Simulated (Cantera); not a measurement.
An adiabatic, constant-pressure homogeneous reactor starts with CO : H2 : CH4 : O2 : N2 = 1 : 0.13 : 0.033 : 0.574 : 2.16 (molar parts), equivalence ratio 1.1, at 1650 K and 0.345 atm. Integrator tolerance rtol = 1e-08.

Cantera simulation using GRI-Mech 3.0 (53 species, 325 reactions); the numbers are that mechanism's predictions, not measurements.

Question: What does this change do: initial temperature 1650 to 1400 K?

Answer: 
```json
[
 {"quantity": "time of steepest temperature rise", "before": "54.8 µs", "after": "0.118 ms"},
 {"quantity": "temperature at 0.900 s", "before": "2729 K", "after": "2665 K"},
 {"quantity": "equilibrium temperature", "before": "2729 K", "after": "2665 K"},
 {"quantity": "x(CO) at 0.900 s", "before": "0.137 (gas-phase equilibrium 0.137)", "after": "0.123 (gas-phase equilibrium 0.123)"},
 {"quantity": "x(H2) at 0.900 s", "before": "0.00517 (gas-phase equilibrium 0.00517)", "after": "0.00460 (gas-phase equilibrium 0.00460)"},
 {"quantity": "x(CH4) at 0.900 s", "before": "<1e-12 (gas-phase equilibrium <1e-12)", "after": "<1e-12 (gas-phase equilibrium <1e-12)"},
 {"quantity": "x(H2O2) at 0.900 s", "before": "4.92e-8 (gas-phase equilibrium 4.92e-8)", "after": "4.47e-8 (gas-phase equilibrium 4.47e-8)"},
 {"quantity": "x(CH2O) at 0.900 s", "before": "9.97e-11 (gas-phase equilibrium 9.97e-11)", "after": "7.92e-11 (gas-phase equilibrium 7.92e-11)"},
 {"quantity": "x(C2H2) at 0.900 s", "before": "<1e-12 (gas-phase equilibrium <1e-12)", "after": "<1e-12 (gas-phase equilibrium <1e-12)"}
]
```

Question: What does this change do: pressure from 0.345 atm to 9.87 atm?

Answer: 
```tsv
quantity	before	after
time of steepest temperature rise	54.8 µs	2.42 µs
temperature at 0.900 s	2729 K	3009 K
equilibrium temperature	2729 K	3009 K
x(CO) at 0.900 s	0.137 (gas-phase equilibrium 0.137)	0.113 (gas-phase equilibrium 0.113)
x(H2) at 0.900 s	0.00517 (gas-phase equilibrium 0.00517)	0.00375 (gas-phase equilibrium 0.00375)
x(CH4) at 0.900 s	<1e-12 (gas-phase equilibrium <1e-12)	<1e-12 (gas-phase equilibrium <1e-12)
x(H2O2) at 0.900 s	4.92e-8 (gas-phase equilibrium 4.92e-8)	4.11e-7 (gas-phase equilibrium 4.11e-7)
x(CH2O) at 0.900 s	9.97e-11 (gas-phase equilibrium 9.97e-11)	1.71e-9 (gas-phase equilibrium 1.71e-9)
x(C2H2) at 0.900 s	<1e-12 (gas-phase equilibrium <1e-12)	<1e-12 (gas-phase equilibrium <1e-12)
```
Above 3000 K some thermodynamic fits are extrapolated.
